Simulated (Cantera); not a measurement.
Predominance diagram of Cr at 1100 K against the partial pressures of O2 and N2 (log10, bar). Standard-state values (1 bar) from the NASA 1993 polynomials, evaluated with Cantera. Candidates: Cr(s), CrN(s), Cr2N(s), Cr2O3(s). Only these pure phases compete in this equilibrium. 

Which phase is stable at these pairs, and which metal-bearing vapour leads over it? (-6.1, -18.7); (-10.7, 0); (-15.3, -16.3); (-15.3, -21); (-22.9, -2.3); (-10.7, -21); (-27.5, -14)


```
log p(O2)  log p(N2)     phase  chief vapour  log p (bar)
---------  ---------  --------  ------------  -----------
-6.1           -18.7  Cr2O3(s)          CrO3        -14.3
-10.7              0  Cr2O3(s)          CrO2        -17.3
-15.3          -16.3  Cr2O3(s)          CrO2        -18.4
-15.3            -21  Cr2O3(s)          CrO2        -18.4
-22.9           -2.3  Cr2O3(s)            Cr        -14.0
-10.7            -21  Cr2O3(s)          CrO2        -17.3
-27.5            -14     Cr(s)            Cr        -11.2
```
